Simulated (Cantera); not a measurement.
Standard-state values (1 bar) from the NASA 1993 polynomials, evaluated with Cantera. Values are per mole of reaction as written; species without (g) are pure solids or liquids, kept so even where they would boil at 1 bar. ZrN: taken at fixed stoichiometry.

Q: Between 998 and 1173 K, where is each reaction favourable under standard conditions?
- 12 H₂O(g) + NO₂(g) + 7 ZrN ⇌ 8 NH₃(g) + 7 ZrO₂
- 4 OH(g) + 2 ZrN ⇌ 2 ZrO₂ + 4 H(g) + N₂(g)
- H₂(g) + ZrO₂(g) ⇌ Zr + 2 OH(g)

A: 
- 12 H₂O(g) + NO₂(g) + 7 ZrN ⇌ 8 NH₃(g) + 7 ZrO₂: ΔG° is -1745 kJ at 998 K and -1595 kJ at 1173 K; it stays negative (K > 1). ΔH° is -2594 kJ and ΔS° -852 J/K at 1173 K.
- 4 OH(g) + 2 ZrN ⇌ 2 ZrO₂ + 4 H(g) + N₂(g): ΔG° is -705 kJ at 998 K and -703 kJ at 1173 K; it stays negative (K > 1). ΔH° is -717 kJ and ΔS° -12 J/K at 1173 K.
- H₂(g) + ZrO₂(g) ⇌ Zr + 2 OH(g): ΔG° is 360 kJ at 998 K and 358 kJ at 1173 K; it stays positive (K < 1). ΔH° is 373 kJ and ΔS° 13 J/K at 1173 K.
